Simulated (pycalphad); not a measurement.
All values are pycalphad results on the COST 507 light-alloy database (1999) (1 atm), not direct measurements. The database dates from 1999; later assessments differ in places, in temperatures and in the compounds included. Kinetics are ignored, which matters at the lower temperatures.

Molar enthalpy of Hf-1.841B (wt.%) in equilibrium (SER reference):

```
T (K)  H (kJ/mol)       phases
-----  ----------  -----------
3900       137.29       LIQUID
3700       129.09       LIQUID
3500       120.88       LIQUID
3300       112.68       LIQUID
3100       104.47       LIQUID
2900        96.27       LIQUID
2700        88.07       LIQUID
2600        83.96       LIQUID
2500        79.86       LIQUID
2300        62.60  LIQUID + BM
2100        21.16  BCC_A2 + BM
2000        14.60  HCP_A3 + BM
1900        10.84  HCP_A3 + BM
1700         3.56  HCP_A3 + BM
1500        -3.38  HCP_A3 + BM
1300        -9.99  HCP_A3 + BM
1100       -16.26  HCP_A3 + BM
900        -22.20  HCP_A3 + BM
700        -27.78  HCP_A3 + BM
500        -33.00  HCP_A3 + BM
```

Cooling from 2500 K to 2100 K, across the freezing range, releases 58.7 kJ/mol, or 423 J/g. The slope is 41 J/(mol K) in the liquid and 66 J/(mol K) just below the solidus, where it includes any heat of precipitation. Liquidus 2446 K, solidus 2154 K. Changes were sought between steps of 100 K, so a narrower field can be missed.

Database names, with the compositions (at.%) that they take in these runs: BM: Hf 50 B 50. BCC_A2 is bcc; HCP_A3 is hcp.
